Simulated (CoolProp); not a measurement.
The fluid at 227.42 K and 0.575 MPa is throttled through a valve to 0.333 MPa with no heat exchange. The same conditions are run with several fluids, on thermodynamics alone (safety and materials aside).

Computed with CoolProp (reference Helmholtz-energy equation of state of each fluid (CH2F2 (R32): Tillner-Roth 1997; isohexane: Lemmon 2006; hydrogen sulfide: Lemmon 2006; R1234ze(E): Thol 2016; octamethyltrisiloxane (MDM): Thol 2017)).

**Question.** Rank CH2F2 (R32), isohexane, hydrogen sulfide, R1234ze(E), octamethyltrisiloxane (MDM) by final density (kg/m³), highest first.

**Answer.** R1234ze(E) (1360), CH2F2 (R32) (1200), hydrogen sulfide (923), octamethyltrisiloxane (MDM) (885), isohexane (711)
